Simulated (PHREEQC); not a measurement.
Predominance of Mn at 25 °C: total Mn 1e-06 mol/kgw, in an inert sodium salt; pH is set by adding NaOH or an inert acid, and the ionic strength runs from 0.0010 to 0.14 mol/kgw over the map. No CO2 enters from the air. The second axis is pe, inside the stability field of water, with full redox equilibrium. The run lets Pyrochroite, Pyrolusite, Manganite, Hausmannite, Bixbyite precipitate or redissolve, and no other solid.  Each point names the form that holds most of the Mn.

Computed with PHREEQC (ion-association model, wateq4f.dat).

### Question
Which form predominates at each of these points? (1) pH 1, pe 15 (Eh 0.89 V); (2) pH 9, pe 9 (Eh 0.53 V); (3) pH 12, pe 1 (Eh 0.06 V).

### Answer
(1) Mn+2; (2) Pyrolusite (solid); (3) Hausmannite (solid).

Phases and species missing from the database can't appear, and slow reactions may keep a real system off this map.
